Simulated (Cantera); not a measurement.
An isothermal, constant-pressure homogeneous reactor starts with CH4 : CO2 : N2 = 1 : 0.39 : 0.068 (molar parts), at 2025 K and 10.0 bar.

Detailed kinetics in Cantera: GRI-Mech 3.0 (53 species, 325 reactions). GRI-Mech 3.0 stops at C3 and has no aromatics, soot or wall deposition, so with more carbon than oxygen in the feed, carbon stays in small species such as C2H2 where larger ones or solid carbon would form.

x: mole fraction; the columns are a selection and need not sum to one.

```json
[
 {"t (s)": "0.000700", "x CH4": "0.0330", "x CO2": "0.0117", "x C2H2": "0.169", "x OH": "1.14e-5", "x C2H": "(withheld)"},
 {"t (s)": "0.00252", "x CH4": "0.0247", "x CO2": "0.00665", "x C2H2": "0.140", "x OH": "6.37e-6", "x C2H": "(withheld)"},
 {"t (s)": "0.00910", "x CH4": "0.0199", "x CO2": "0.00194", "x C2H2": "0.109", "x OH": "1.62e-6", "x C2H": "(withheld)"},
 {"t (s)": "0.0328", "x CH4": "0.0180", "x CO2": "5.39e-5", "x C2H2": "0.0973", "x OH": "4.30e-8", "x C2H": "1.60e-6"},
 {"t (s)": "0.118", "x CH4": "0.0179", "x CO2": "1.29e-6", "x C2H2": "0.0970", "x OH": "1.05e-9", "x C2H": "1.59e-6"},
 {"t (s)": "0.427", "x CH4": "0.0179", "x CO2": "1.29e-6", "x C2H2": "0.0969", "x OH": "1.05e-9", "x C2H": "1.59e-6"},
 {"t (s)": "1.54", "x CH4": "0.0179", "x CO2": "1.29e-6", "x C2H2": "0.0969", "x OH": "1.05e-9", "x C2H": "1.59e-6"},
 {"t (s)": "5.55", "x CH4": "0.0179", "x CO2": "1.29e-6", "x C2H2": "0.0968", "x OH": "1.05e-9", "x C2H": "1.59e-6"},
 {"t (s)": "20.0", "x CH4": "0.0179", "x CO2": "1.29e-6", "x C2H2": "0.0966", "x OH": "1.05e-9", "x C2H": "1.58e-6"}
]
```

Question: Some entries are withheld; supply them.

Answer: 
- 0.000700, x C2H: 3.16e-6
- 0.00252, x C2H: 2.48e-6
- 0.00910, x C2H: 1.82e-6
